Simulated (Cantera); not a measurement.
What does this Cantera script print?

```python
import numpy as np
import cantera as ct

gas = ct.Solution("gri30.yaml")
gas.TPX = 725, 1500000, {'C2H4': 1, 'O2': 6.38, 'N2': 24}
inlet = ct.Reservoir(gas, clone=True)
gas.equilibrate("HP")  # start burning
reactor = ct.IdealGasConstPressureReactor(gas, energy="on", clone=False)
exhaust = ct.Reservoir(gas, clone=True)
tau = [0.023, 0.0086, 0.0033, 0.0012, 0.00047, 0.00018, 6.8e-05, 2.6e-05, 9.9e-06, 3.7e-06][0]
for a, b in ((inlet, reactor), (reactor, exhaust)):
    ct.MassFlowController(a, b, mdot=lambda t: reactor.mass / tau)
net = ct.ReactorNet([reactor])
show = ['C2H4', 'O2', 'HO2', 'CH3', 'H2O2', 'C2H2']

rows = []
print(f"{'tau/s':>10s}{'T/K':>9s}" + "".join(f"{s:>11s}" for s in show))
for tau in [0.023, 0.0086, 0.0033, 0.0012, 0.00047, 0.00018, 6.8e-05, 2.6e-05, 9.9e-06, 3.7e-06]:
    net.initial_time = 0.0
    net.advance(30 * tau)
    before = gas.X
    net.advance(40 * tau)
    drift = np.max(np.abs(gas.X - before) / (gas.X + 1e-9))
    rows.append([gas.T, *gas[show].X, drift])
    print(f"{tau:10.3e}{gas.T:9.1f}" + "".join(f"{x:11.3e}" for x in gas[show].X))
```

Result:

```
     tau/s      T/K       C2H4         O2        HO2        CH3       H2O2       C2H2
 2.300e-02   1883.6  3.817e-06  1.077e-01  2.273e-06  1.047e-07  1.322e-07  1.883e-06
 8.600e-03   1881.5  8.266e-06  1.077e-01  3.176e-06  2.673e-07  1.712e-07  3.504e-06
 3.300e-03   1877.7  1.638e-05  1.079e-01  5.090e-06  6.442e-07  2.395e-07  5.666e-06
 1.200e-03   1870.1  3.230e-05  1.082e-01  9.329e-06  1.570e-06  3.582e-07  8.594e-06
 4.700e-04   1857.1  5.975e-05  1.088e-01  1.732e-05  3.475e-06  5.293e-07  1.201e-05
 1.800e-04   1831.6  1.147e-04  1.101e-01  3.418e-05  7.747e-06  8.018e-07  1.657e-05
 6.800e-05   1777.6  2.507e-04  1.133e-01  7.464e-05  1.845e-05  1.309e-06  2.398e-05
 2.600e-05    725.0  3.187e-02  2.033e-01  4.443e-18  1.498e-21  2.045e-17  5.028e-18
 9.900e-06    725.0  3.187e-02  2.033e-01  2.178e-21  1.017e-24  1.002e-20  3.046e-19
 3.700e-06    725.0  3.187e-02  2.033e-01  1.382e-22  1.518e-25  6.327e-22  1.251e-19
```

Model: GRI-Mech 3.0 (53 species, 325 reactions), integrated in Cantera. GRI-Mech 3.0 was tuned for natural gas; its chemistry of ethylene as a main component is partial and can be far from experiment. The pressure lies above the range GRI-Mech 3.0 was tuned for (to about 10 atm).
